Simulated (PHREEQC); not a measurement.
Part of a PHREEQC output (ion-association model, wateq4f.dat) (species under 1e-09 mol/kgw left out):

```
Initial solution 1.

-----------------------------Solution composition------------------------------

	Elements           Molality       Moles

	K                 1.500e-02   1.500e-02
	Na                6.000e-02   6.000e-02
	S(6)              7.500e-03   7.500e-03

----------------------------Description of solution----------------------------

                                       pH  =  12.839      Charge balance
                                       pe  =   4.000
                        Activity of water  =   0.998
                 Ionic strength (mol/kgw)  =   8.052e-02
                       Mass of water (kg)  =   1.000e+00
                 Total alkalinity (eq/kg)  =   6.000e-02
                       Temperature (°C)  =  20.00
                  Electrical balance (eq)  =  -1.757e-12
 Percent error, 100*(Cat-|An|)/(Cat+|An|)  =  -0.00
                               Iterations  =   9
                                  Total H  = 1.110724e+02
                                  Total O  = 5.559622e+01

----------------------------Distribution of species----------------------------

                                               Log       Log       Log    mole V
   Species          Molality    Activity  Molality  Activity     Gamma  cm³/mol

   OH-             6.000e-02   4.676e-02    -1.222    -1.330    -0.108     (0)
   H2O             5.551e+01   9.976e-01     1.744    -0.001     0.000     18.05
K             1.500e-02
   K+              1.476e-02   1.153e-02    -1.831    -1.938    -0.107     (0)
   KSO4-           2.422e-04   1.944e-04    -3.616    -3.711    -0.096     (0)
Na            6.000e-02
   Na+             5.925e-02   4.722e-02    -1.227    -1.326    -0.099     (0)
   NaSO4-          7.484e-04   6.006e-04    -3.126    -3.221    -0.096     (0)
S(6)          7.500e-03
   SO4-2           6.509e-03   2.621e-03    -2.186    -2.582    -0.395     (0)
   NaSO4-          7.484e-04   6.006e-04    -3.126    -3.221    -0.096     (0)
   KSO4-           2.422e-04   1.944e-04    -3.616    -3.711    -0.096     (0)

------------------------------Saturation indices-------------------------------

  Phase               SI** log IAP   log K(293 K,   1 atm)

  H2(g)           -33.68    -36.81   -3.13  H2
  H2O(g)           -1.64     -0.00    1.64  H2O
  Mirabilite       -3.89     -5.24   -1.35  Na2SO4:10H2O
  O2(g)           -17.56    -20.41   -2.85  O2
  Thenardite       -5.06     -5.23   -0.17  Na2SO4

**For a gas, SI = log10(fugacity). Fugacity = pressure * phi / 1 atm.
  For ideal gases, phi = 1.
```

What share of the S does its main species hold, and what mean charge does dissolved S carry?

SO4-2 holds 87 % of the S; over all its species the charge per S is -1.87.

This is a speciation only: nothing precipitates in the calculation. Rows of some solids may be left out of the saturation table. The pe isn't typed and stays at its default of 4, so the indices of metals, sulfur and redox gases mean little.
